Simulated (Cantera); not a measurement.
A closed system holds: 1 mol CH3SiCl3, a varied amount of H2, 0.34 mol CH4, at 6400 Pa.

Points: T (K) = 900, 1050, 1200, 1350, 1500, 1650, 1800, 1950, 2100; n(H2) (mol) = 16, 21, 28, 36, 48, 63, 82, 110, 140, 180, 240, 320, 420.

Cantera's Mixture.equilibrate('TP', solver="vcs", rtol=1e-11, max_steps=5000) on the NASA tables stopped like this:

```
ERROR: FAILURE its = 5001!

*******************************************************************************
CanteraError thrown by MultiPhase::equilibrate:
VCS solver failed. Return code: -1
*******************************************************************************
```

What got this run through?

This is not unique; one that fits is The failure is numerical, not chemical. The same input converged with solver="gibbs", rtol=1e-10, max_steps=50000, and the result passed a check of the equilibrium conditions:
```
    900         16  C(gr) + SiC(b)
    900         21  C(gr) + SiC(b)
    900         28  C(gr) + SiC(b)
    900         36  C(gr) + SiC(b)
    900         48  SiC(b)
    900         63  SiC(b)
    900         82  SiC(b)
    900        110  SiC(b)
    900        140  SiC(b)
    900        180  SiC(b)
    900        240  SiC(b)
    900        320  SiC(b)
    900        420  SiC(b)
   1050         16  C(gr) + SiC(b)
   1050         21  C(gr) + SiC(b)
   1050         28  C(gr) + SiC(b)
   1050         36  C(gr) + SiC(b)
   1050         48  C(gr) + SiC(b)
   1050         63  C(gr) + SiC(b)
   1050         82  C(gr) + SiC(b)
   1050        110  SiC(b)
   1050        140  SiC(b)
   1050        180  SiC(b)
   1050        240  SiC(b)
   1050        320  SiC(b)
   1050        420  SiC(b)
   1200         16  C(gr) + SiC(b)
   1200         21  C(gr) + SiC(b)
   1200         28  C(gr) + SiC(b)
   1200         36  C(gr) + SiC(b)
   1200         48  C(gr) + SiC(b)
   1200         63  C(gr) + SiC(b)
   1200         82  C(gr) + SiC(b)
   1200        110  C(gr) + SiC(b)
   1200        140  C(gr) + SiC(b)
   1200        180  C(gr) + SiC(b)
   1200        240  C(gr) + SiC(b)
   1200        320  C(gr) + SiC(b)
   1200        420  SiC(b)
   1350         16  C(gr) + SiC(b)
   1350         21  C(gr) + SiC(b)
   1350         28  C(gr) + SiC(b)
   1350         36  C(gr) + SiC(b)
   1350         48  C(gr) + SiC(b)
   1350         63  C(gr) + SiC(b)
   1350         82  C(gr) + SiC(b)
   1350        110  C(gr) + SiC(b)
   1350        140  C(gr) + SiC(b)
   1350        180  C(gr) + SiC(b)
   1350        240  C(gr) + SiC(b)
   1350        320  C(gr) + SiC(b)
   1350        420  C(gr) + SiC(b)
   1500         16  C(gr) + SiC(b)
   1500         21  C(gr) + SiC(b)
   1500         28  C(gr) + SiC(b)
   1500         36  C(gr) + SiC(b)
   1500         48  C(gr) + SiC(b)
   1500         63  C(gr) + SiC(b)
   1500         82  C(gr) + SiC(b)
   1500        110  C(gr) + SiC(b)
   1500        140  C(gr) + SiC(b)
   1500        180  C(gr) + SiC(b)
   1500        240  C(gr) + SiC(b)
   1500        320  C(gr) + SiC(b)
   1500        420  C(gr) + SiC(b)
   1650         16  C(gr) + SiC(b)
   1650         21  C(gr) + SiC(b)
   1650         28  C(gr) + SiC(b)
   1650         36  C(gr) + SiC(b)
   1650         48  C(gr) + SiC(b)
   1650         63  C(gr) + SiC(b)
   1650         82  C(gr) + SiC(b)
   1650        110  C(gr) + SiC(b)
   1650        140  C(gr) + SiC(b)
   1650        180  C(gr) + SiC(b)
   1650        240  C(gr) + SiC(b)
   1650        320  C(gr) + SiC(b)
   1650        420  C(gr) + SiC(b)
   1800         16  C(gr) + SiC(b)
   1800         21  C(gr) + SiC(b)
   1800         28  C(gr) + SiC(b)
   1800         36  C(gr) + SiC(b)
   1800         48  C(gr) + SiC(b)
   1800         63  C(gr) + SiC(b)
   1800         82  C(gr) + SiC(b)
   1800        110  C(gr) + SiC(b)
   1800        140  C(gr) + SiC(b)
   1800        180  C(gr) + SiC(b)
   1800        240  C(gr) + SiC(b)
   1800        320  C(gr) + SiC(b)
   1800        420  C(gr) + SiC(b)
   1950         16  C(gr) + SiC(b)
   1950         21  C(gr) + SiC(b)
   1950         28  C(gr) + SiC(b)
   1950         36  C(gr) + SiC(b)
   1950         48  C(gr) + SiC(b)
   1950         63  C(gr) + SiC(b)
   1950         82  C(gr) + SiC(b)
   1950        110  C(gr) + SiC(b)
   1950        140  C(gr) + SiC(b)
   1950        180  C(gr) + SiC(b)
   1950        240  C(gr) + SiC(b)
   1950        320  SiC(b)
   1950        420  SiC(b)
   2100         16  C(gr) + SiC(b)
   2100         21  C(gr) + SiC(b)
   2100         28  C(gr) + SiC(b)
   2100         36  C(gr) + SiC(b)
   2100         48  C(gr) + SiC(b)
   2100         63  C(gr) + SiC(b)
   2100         82  C(gr) + SiC(b)
   2100        110  C(gr) + SiC(b)
   2100        140  SiC(b)
   2100        180  SiC(b)
   2100        240  SiC(b)
   2100        320  SiC(b)
   2100        420  SiC(b)
```

The gas is ideal and each condensed phase is pure. The feed counts by its element totals alone. The tables' values for SiCl3 are old estimates.
